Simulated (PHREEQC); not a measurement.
Predominance of Cu at 25 °C: total Cu 0.0001 mol/kgw, F 0.0003, in an inert sodium salt; pH is set by adding NaOH or an inert acid, and the ionic strength runs from 0.011 to 0.15 mol/kgw over the map. No CO2 enters from the air. The second axis is pe, inside the stability field of water, with full redox equilibrium. Solids allowed: Tenorite, CuF2:2H2O, CuMetal, Cuprite. Others were left out.  Each point names the form that holds most of the Cu.

Computed with PHREEQC (ion-association model, wateq4f.dat).

Which form predominates at each of these points? (1) pH 1, pe 17 (Eh 1.01 V); (2) pH 1, pe 8 (Eh 0.47 V); (3) pH 13, pe 5 (Eh 0.30 V); (4) pH 10, pe 6.5 (Eh 0.38 V).

(1) Cu+2; (2) Cu+2; (3) Tenorite (solid); (4) Tenorite (solid).

Phases and species missing from the database can't appear, and slow reactions may keep a real system off this map.
